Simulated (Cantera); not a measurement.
**Equilibrium for silicon carbide growth: CH₃SiH₃ + H₂**

Input: 1 mol CH₃SiH₃, a varied amount of H₂, at 133 Pa.

These are equilibrium values from Cantera (NASA tables, ideal gas, pure condensed phases), not measurements of a reactor. Candidate condensed phases: C, C₆H₆, C₇H₈, C₈H₁₈, Si, SiC; 87 gas species. The feed counts by its element totals alone. The numbers say what is thermodynamically allowed, not how fast it happens.

Stable condensed phases:

```
T in K \ n(H₂) in mol
           98  150  230  350  530  810 1200 1900
   2525     A    A    A    A    A    A    A    A
   2325     A    A    A    A    A    A    A    A
   2125     B    B    B    A    A    A    A    A
   1925     C    C    C    C    C    C    C    A
   1725     C    C    C    C    C    C    C    C
   1525     C    C    C    C    C    C    C    C
   1325     C    C    C    C    C    C    C    C
   1125     C    C    C    C    C    C    C    C
    925     C    C    C    C    C    C    C    D
```

A: gas only; B: C; C: SiC; D: Si + SiC.
